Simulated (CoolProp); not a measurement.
The fluid at 354.62 K and 0.261 MPa is throttled through a valve to 0.0209 MPa with no heat exchange. The same conditions are run with several fluids, on thermodynamics alone (safety and materials aside).

Computed with CoolProp (reference Helmholtz-energy equation of state of each fluid (nitrous oxide: Lemmon 2006; ethane: Bücker 2006; R507A: Lemmon 2003; isopentane: Lemmon 2006; CHF3 (R23): Penoncello 2003)). Blends and air are pseudo-pure fits.

Problem. Rank nitrous oxide, ethane, R507A, isopentane, CHF3 (R23) by temperature change (K), highest first.

Solution. ethane (-1.7), nitrous oxide (-1.8), CHF3 (R23) (-1.9), R507A (-2.4), isopentane (-4.4)

```
fluid          final density (kg/m³)
-------------  ---------------------
nitrous oxide                  0.314
ethane                         0.214
R507A                          0.707
isopentane                     0.521
CHF3 (R23)                     0.499
```
